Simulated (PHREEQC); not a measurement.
Model water analysis in mg/L, 25 °C, pH 3.24, pe 8.9: Na 36.5; K 338; Ca 38.7; Mg 40; Cl 60.2; S(6) as SO4 840; F 0.0721; Fe(3) 52.1.

Valence states are taken as typed.

Model: ion-association model, wateq4f.dat, run in PHREEQC.

Q: Give the saturation index SI = log(IAP/K) of Hematite (Fe2O3), Epsomite (MgSO4:7H2O), Jarosite-K (KFe3(SO4)2(OH)6), Fe(OH)3(a) (Fe(OH)3), Jarosite-Na (NaFe3(SO4)2(OH)6), Gypsum (CaSO4:2H2O), Goethite (FeOOH), before anything precipitates. Which could form?

A: Hematite +13.54; Epsomite -3.49; Jarosite-K +6.80; Fe(OH)3(a) -0.13; Jarosite-Na +2.14; Gypsum -1.26; Goethite +5.77. Supersaturated: Hematite, Jarosite-K, Jarosite-Na, Goethite. (pH 3.24.)

Fluoro complexes past AlF4- and FeF3 are missing from the database.
